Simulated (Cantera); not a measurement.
Cantera run:

```python
import numpy as np
import cantera as ct

gas_names = """
    CL2 N2 H N CL HCL H2
""".split()
cond_names = """
    NH4CL(a) NH4CL(b)
""".split()


def load(file, names, dense=False):
    # The tables refer to 1 bar. Condensed volumes are neglected.
    table = {s.name: s for s in ct.Species.list_from_file(file)}
    out = []
    for n in names:
        d = dict(table[n].input_data)
        d["thermo"] = dict(d["thermo"], **{"reference-pressure": 1e5})
        if dense:
            d["equation-of-state"] = {"model": "constant-volume", "density": "1e6 g/cm^3"}
        out.append(ct.Species.from_dict(d))
    return out


species = {s.name: s for s in load("nasa_gas.yaml", gas_names) + load("nasa_condensed.yaml", cond_names)}
# Each term lists the table entries of one substance; the one whose range holds T is used.
reactions = {
    'Cl2(g) + N2(g) + 8 H(g) = 2 NH4Cl':
        [(-1, ['CL2']), (-1, ['N2']), (-8, ['H']), (2, ['NH4CL(a)', 'NH4CL(b)'])],
    'N(g) + 4 H(g) + Cl(g) = NH4Cl':
        [(-1, ['N']), (-4, ['H']), (-1, ['CL']), (1, ['NH4CL(a)', 'NH4CL(b)'])],
    '2 HCl(g) + 3 H2(g) + 2 N(g) = 2 NH4Cl':
        [(-2, ['HCL']), (-3, ['H2']), (-2, ['N']), (2, ['NH4CL(a)', 'NH4CL(b)'])],
}


def pick(names, T):
    return next(species[n] for n in names if species[n].thermo.min_temp <= T <= species[n].thermo.max_temp)


results = []
for label, terms in reactions.items():
    print(label)
    print("     T/K   dH/kJ  dS/(J/K)   dG/kJ   log10 K")
    for T in [400, 425, 450, 475, 500, 525, 550, 575, 600]:
        used = [(nu, pick(names, T)) for nu, names in terms]
        dH = sum(nu * s.thermo.h(T) for nu, s in used) / 1e6
        dS = sum(nu * s.thermo.s(T) for nu, s in used) / 1e3
        dG = dH - T * dS / 1e3
        logK = -dG * 1e6 / (ct.gas_constant * T * np.log(10))
        results.append((label, T, dH, dS, dG, logK, [s.name for _, s in used]))
        print(f"{T:8g} {dH:8.1f} {dS:8.1f} {dG:8.1f} {logK:8.2f}")
```

Output:

```
Cl2(g) + N2(g) + 8 H(g) = 2 NH4Cl
     T/K   dH/kJ  dS/(J/K)   dG/kJ   log10 K
     400  -2377.2  -1154.6  -1915.4   250.12
     425  -2377.7  -1155.9  -1886.5   231.85
     450  -2378.1  -1156.7  -1857.6   215.62
     475  -2371.2  -1141.7  -1828.9   201.12
     500  -2372.6  -1144.4  -1800.4   188.08
     525  -2373.8  -1146.8  -1771.7   176.27
     550  -2374.9  -1148.8  -1743.0   165.54
     575  -2375.8  -1150.5  -1714.3   155.73
     600  -2376.6  -1151.8  -1685.5   146.73
N(g) + 4 H(g) + Cl(g) = NH4Cl
     T/K   dH/kJ  dS/(J/K)   dG/kJ   log10 K
     400  -1783.7   -691.7  -1507.0   196.79
     425  -1784.2   -693.0  -1489.7   183.09
     450  -1784.7   -694.0  -1472.4   170.91
     475  -1781.5   -687.1  -1455.2   160.02
     500  -1782.5   -689.0  -1438.0   150.22
     525  -1783.3   -690.7  -1420.7   141.35
     550  -1784.1   -692.2  -1403.4   133.28
     575  -1784.9   -693.5  -1386.1   125.92
     600  -1785.5   -694.6  -1368.8   119.16
2 HCl(g) + 3 H2(g) + 2 N(g) = 2 NH4Cl
     T/K   dH/kJ  dS/(J/K)   dG/kJ   log10 K
     400  -1389.6   -882.0  -1036.8   135.39
     425  -1389.0   -880.7  -1014.8   124.72
     450  -1388.3   -879.0   -992.8   115.24
     475  -1380.4   -861.6   -971.1   106.79
     500  -1380.6   -862.1   -949.5    99.20
     525  -1380.7   -862.3   -928.0    92.33
     550  -1380.7   -862.3   -906.4    86.08
     575  -1380.5   -862.0   -884.9    80.38
     600  -1380.2   -861.5   -863.3    75.16
```

Cantera with NASA thermochemical tables; ideal gases at 1 bar, condensed phases pure. Condensed species are held in their standard states even where they would react or evaporate.
